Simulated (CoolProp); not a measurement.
A single-stage vapour-compression cycle with the fluid: evaporating at 217.15 K (dew point), condensing at 264.15 K (bubble point), superheat 10 K, subcooling 8 K, compressor efficiency 0.9, no pressure losses. The same conditions are run with several fluids, on thermodynamics alone (safety and materials aside).

Computed with CoolProp (reference Helmholtz-energy equation of state of each fluid (R1123: Akasaka 2020; C3F8 (R218): Lemmon 2006; nitrous oxide: Lemmon 2006; CH3F (R41): Lemmon 2006; propane: Lemmon 2009; R152A: Outcalt 1996)).

Rank R1123, C3F8 (R218), nitrous oxide, CH3F (R41), propane, R152A by cooling COP, highest first.

propane (3.64), R152A (3.62), R1123 (3.52), C3F8 (R218) (3.44), CH3F (R41) (3.31), nitrous oxide (3.25)

```tsv
fluid	pressure ratio	discharge temperature (K)	refrigerating effect (kJ/kg)	volumetric capacity (kJ/m³)
R1123	6.27	300.5	177	1050
C3F8 (R218)	7.90	266.1	80.4	318
nitrous oxide	4.83	336.3	271	3450
CH3F (R41)	5.25	341.6	380	2220
propane	6.79	298.5	365	456
R152A	9.81	317.6	303	206
```
